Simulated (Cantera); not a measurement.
# Reactions in the system Cr-N-O

Cantera with NASA thermochemical tables; ideal gases at 1 bar, condensed phases pure. Values are per mole of reaction as written; species without (g) are pure solids or liquids, kept so even where they would boil at 1 bar.

O(g) + 2 CrN → 2 Cr + N2O(g)

| T (K) | ΔH° (kJ) | ΔS° (J/K) | ΔG° (kJ) | log10 K |
|---|---|---|---|---|
| 1400 | 53.5 | 5.8 | 45.3 | -1.69 |
| 1450 | 53.7 | 6.0 | 45.0 | -1.62 |
| 1500 | 54.1 | 6.2 | 44.7 | -1.56 |
| 1550 | 54.5 | 6.5 | 44.4 | -1.50 |
| 1600 | 55.0 | 6.8 | 44.1 | -1.44 |
| 1650 | 55.6 | 7.2 | 43.7 | -1.38 |
| 1700 | 56.3 | 7.6 | 43.3 | -1.33 |
| 1750 | 57.1 | 8.1 | 43.0 | -1.28 |
| 1800 | 58.0 | 8.6 | 42.5 | -1.23 |
| 1850 | 58.9 | 9.1 | 42.1 | -1.19 |

Cr + 2 NO(g) → CrN + NO2(g)

```csv
T (K),ΔH° (kJ),ΔS° (J/K),ΔG° (kJ),log10 K
1400,-259.8,-159.3,-36.7,1.37
1450,-259.7,-159.3,-28.8,1.04
1500,-259.7,-159.3,-20.8,0.72
1550,-259.7,-159.3,-12.9,0.43
1600,-259.8,-159.3,-4.9,0.16
1650,-259.9,-159.4,3.1,-0.10
1700,-260.0,-159.4,11.0,-0.34
1750,-260.2,-159.5,19.0,-0.57
1800,-260.4,-159.7,27.0,-0.78
1850,-260.6,-159.8,35.0,-0.99
```

3 Cr2N + 3 NO(g) → O3(g) + 6 CrN

```tsv
T (K)	ΔH° (kJ)	ΔS° (J/K)	ΔG° (kJ)	log10 K
1400	-450.1	-340.0	25.9	-0.97
1450	-451.1	-340.7	43.0	-1.55
1500	-452.2	-341.5	60.0	-2.09
1550	-453.4	-342.3	77.1	-2.60
1600	-454.7	-343.1	94.2	-3.08
1650	-456.0	-343.9	111.4	-3.53
1700	-457.5	-344.8	128.6	-3.95
1750	-458.9	-345.6	145.9	-4.35
1800	-460.5	-346.5	163.2	-4.74
1850	-462.1	-347.4	180.5	-5.10
```
